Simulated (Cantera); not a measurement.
Input (Python, Cantera):

```python
import numpy as np
import cantera as ct

gas = ct.Solution("gri30.yaml")
gas.TPX = 1850, 620000, {'CH4': 1, 'CO2': 2.1, 'H2': 0.53, 'N2': 0.022}
inlet = ct.Reservoir(gas, clone=True)

reactor = ct.IdealGasConstPressureReactor(gas, energy="off", clone=False)
exhaust = ct.Reservoir(gas, clone=True)
tau = [3.4, 1.1, 0.34, 0.11, 0.035, 0.011, 0.0035, 0.0011, 0.00035, 0.00011][0]
for a, b in ((inlet, reactor), (reactor, exhaust)):
    ct.MassFlowController(a, b, mdot=lambda t: reactor.mass / tau)
net = ct.ReactorNet([reactor])
show = ['CH4', 'CO2', 'H2', 'HO2', 'CO', 'CH3', 'H']

rows = []
print(f"{'tau/s':>10s}{'T/K':>9s}" + "".join(f"{s:>11s}" for s in show))
for tau in [3.4, 1.1, 0.34, 0.11, 0.035, 0.011, 0.0035, 0.0011, 0.00035, 0.00011]:
    net.initial_time = 0.0
    net.advance(30 * tau)
    before = gas.X
    net.advance(40 * tau)
    drift = np.max(np.abs(gas.X - before) / (gas.X + 1e-9))
    rows.append([gas.T, *gas[show].X, drift])
    print(f"{tau:10.3e}{gas.T:9.1f}" + "".join(f"{x:11.3e}" for x in gas[show].X))
```

It prints:

```
     tau/s      T/K        CH4        CO2         H2        HO2         CO        CH3          H
 3.400e+00   1850.0  2.300e-03  5.730e-02  3.032e-01  5.633e-13  4.909e-01  1.811e-05  1.191e-04
 1.100e+00   1850.0  4.817e-03  6.031e-02  2.958e-01  6.173e-13  4.867e-01  3.837e-05  1.176e-04
 3.400e-01   1850.0  9.167e-03  6.786e-02  2.796e-01  7.654e-13  4.750e-01  7.498e-05  1.142e-04
 1.100e-01   1850.0  1.540e-02  8.321e-02  2.520e-01  1.112e-12  4.507e-01  1.320e-04  1.080e-04
 3.500e-02   1850.0  2.443e-02  1.115e-01  2.144e-01  1.861e-12  4.079e-01  2.238e-04  9.844e-05
 1.100e-02   1850.0  3.863e-02  1.594e-01  1.783e-01  3.152e-12  3.443e-01  3.741e-04  8.688e-05
 3.500e-03   1850.0  6.477e-02  2.366e-01  1.618e-01  4.439e-12  2.601e-01  6.138e-04  7.756e-05
 1.100e-03   1850.0  1.144e-01  3.532e-01  1.722e-01  4.755e-12  1.564e-01  9.606e-04  7.350e-05
 3.500e-04   1850.0  1.782e-01  4.688e-01  1.795e-01  4.008e-12  6.763e-02  1.337e-03  6.909e-05
 1.100e-04   1850.0  2.300e-01  5.374e-01  1.658e-01  2.952e-12  2.197e-02  1.620e-03  6.083e-05
```

Cantera simulation using GRI-Mech 3.0 (53 species, 325 reactions); the numbers are that mechanism's predictions, not measurements.
